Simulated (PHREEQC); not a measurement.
Model water analysis in mmol/kgw, 21 °C, pH 2.8: Na 86.2; K 9.67; Ca 6.1; Mg 11.5; Cl 32.5; S(6) 52.5; Ba 0.02.

Valence states are taken as typed.

The numbers come from PHREEQC with the Pitzer model, pitzer.dat.

The ionic strength comes out as 0.202 mol/kgw. What activity coefficients do Na+, Ca+2, Mg+2, Ba+2, Cl- get?

Na+ 0.73, Ca+2 0.19, Mg+2 0.23, Ba+2 0.22, Cl- 0.72. Single-ion values are on the MacInnes scale.

This is a speciation only: nothing precipitates in the calculation. Examples of supersaturated solids here: Barite. Others may be too.
